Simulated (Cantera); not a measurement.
Charge: 1 mol CHF3, 0.021 mol F2, 9.1 mol H2, held at 2125 K and 0.00940 bar.

Equilibrium computed with Cantera from the NASA thermochemical tables; the gas is ideal and each condensed phase is pure. Rates play no part.

```csv
species,before,after
H2,0.698,0.713
HF,0.269,0.272
H,0.0313,0.0140
C2H2 (acetylene),0.00117,0.00120
"C(graphite), mol",0.973,0.973
```
Gas species are given as mole fractions.

Problem. Which change was made?
A) temperature from 2125 K to 700 K
B) temperature from 2125 K to 875 K
C) pressure from 0.00940 bar to 0.0480 bar
D) temperature from 2125 K to 1098 K

Solution. C, pressure from 0.00940 bar to 0.0480 bar
